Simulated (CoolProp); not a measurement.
The fluid at 298.15 K and 7.98 MPa is throttled through a valve to 2.07 MPa with no heat exchange. The same conditions are run with several fluids, on thermodynamics alone (safety and materials aside).

Model: reference Helmholtz-energy equation of state of each fluid (tetradecamethylhexasiloxane (MD4M): Thol 2019; methanol: de Reuck 1993; dodecamethylpentasiloxane (MD3M): Thol 2019; isopentane: Lemmon 2006; dimethyl ether: Wu 2011), in CoolProp.

| fluid | temperature change (K) | final density (kg/m³) |
|---|---|---|
| tetradecamethylhexasiloxane (MD4M) | +2.7 | ___ |
| methanol | ___ | ___ |
| dodecamethylpentasiloxane (MD3M) | +2.7 | ___ |
| isopentane | ___ | ___ |
| dimethyl ether | ___ | ___ |

### Question
Some entries are withheld; supply them.

### Answer

- tetradecamethylhexasiloxane (MD4M), final density (kg/m³): 887
- methanol, temperature change (K): +1.9
- methanol, final density (kg/m³): 786
- dodecamethylpentasiloxane (MD3M), final density (kg/m³): 870
- isopentane, temperature change (K): +2.3
- isopentane, final density (kg/m³): 616
- dimethyl ether, temperature change (K): +1.1
- dimethyl ether, final density (kg/m³): 663
